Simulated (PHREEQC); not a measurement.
Model water analysis in mg/kgw, 20 °C, pH 7.2: Na 5710; K 156; Ca 196; Mg 446; Cl 8680; S(6) as SO4 1750; Alkalinity as HCO3 53.2; Br 299; Ba 2.75; B 2.66.

Cl is adjusted to close the charge balance.
Valence states are taken as typed.

All values are PHREEQC results (Pitzer model, pitzer.dat), not measurements.

No solid was allowed to form.

Problem. Order these C species by the share of C that they hold, largest first: HCO3-, CO2, MgCO3, CO3-2.

Solution. HCO3- (90 %), CO2 (9.3 %), CO3-2 (0.26 %), MgCO3 (0.17 %)

The pH is 7.20 and the ionic strength 0.340 mol/kgw. The solution is supersaturated, for example in Barite, so a real one may precipitate; this is no full list.
